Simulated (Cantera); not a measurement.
A closed system holds: 1 mol CHF3, 0.45 mol Si, equilibrated at 2175 K and 0.0450 bar.

Method: chemical equilibrium by Gibbs-energy minimisation in Cantera with the NASA 1993 tables (ideal gas, pure condensed phases). Candidate condensed phases: C, C6H6, C7H8, C8H18, Si, SiC; 113 gas species. The tables' values for SiF3 are old estimates; treat these amounts as uncertain. Gases not in the tables: C2F6 and larger saturated fluorocarbons. Equilibrium is a limit: real reactors are often held back by kinetics, nucleation or transport.

Base state: HF 0.649, SiF4 0.292, CF2 0.0243, F 0.0188, CF4 0.0150, CF3 0.000800, SiF3 0.000202, CF 0.000192 (mole fractions); condensed: C(graphite).

Question: What changes in the equilibrium state with this change: CHF3 replaced by C2F6?

Answer: 
| species | before | after |
|---|---|---|
| CF4 | 0.0150 | 0.531 |
| SiF4 | 0.292 | 0.267 |
| CF2 | 0.0243 | 0.145 |
| HF | 0.649 | 0 |
| CF3 | 0.000800 | 0.0116 |
| F | 0.0188 | 0.0458 |
| H | 1.45e-5 | 0 |
| C2F4 | 3.42e-7 | 1.21e-5 |
| SiF3 | 0.000202 | 7.57e-5 |
| C(graphite), mol | 0.938 | 0.842 |
The feed counts by its element totals alone. The tables' values for SiF3, C2F4 are old estimates; treat these amounts as uncertain.
